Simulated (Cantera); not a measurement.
Source: NASA polynomial tables (part measured, part estimated), evaluated in Cantera. Values are per mole of reaction as written; species without (g) are pure solids or liquids, kept so even where they would boil at 1 bar. NbO: taken at fixed stoichiometry.

7 NbO + 2 NH₃(g) ⇌ 7 Nb + N₂O(g) + 6 OH(g), with ΔH° = 3347.2 kJ and ΔS° = 870.0 J/K at 300 K.

How far is the shortcut ΔG° ≈ ΔH°(300 K) − T·ΔS°(300 K) from the full temperature-dependent value at 825, 900, 975, 1050, 1125, 1200, 1275, 1350, 1425, 1500, 1575 K?


| T (K) | shortcut (kJ) | full (kJ) | difference (kJ) | difference in log10 K |
|---|---|---|---|---|
| 825 | 2629.5 | 2626.7 | 2.8 | -0.17 |
| 900 | 2564.2 | 2561.5 | 2.7 | -0.16 |
| 975 | 2498.9 | 2496.5 | 2.4 | -0.13 |
| 1050 | 2433.7 | 2431.7 | 2.0 | -0.10 |
| 1125 | 2368.4 | 2367.2 | 1.3 | -0.06 |
| 1200 | 2303.2 | 2302.8 | 0.4 | -0.02 |
| 1275 | 2237.9 | 2238.7 | -0.7 | 0.03 |
| 1350 | 2172.7 | 2174.8 | -2.1 | 0.08 |
| 1425 | 2107.4 | 2111.1 | -3.6 | 0.13 |
| 1500 | 2042.2 | 2047.6 | -5.4 | 0.19 |
| 1575 | 1976.9 | 1984.3 | -7.4 | 0.24 |
The shortcut ignores the heat-capacity change of the reaction.
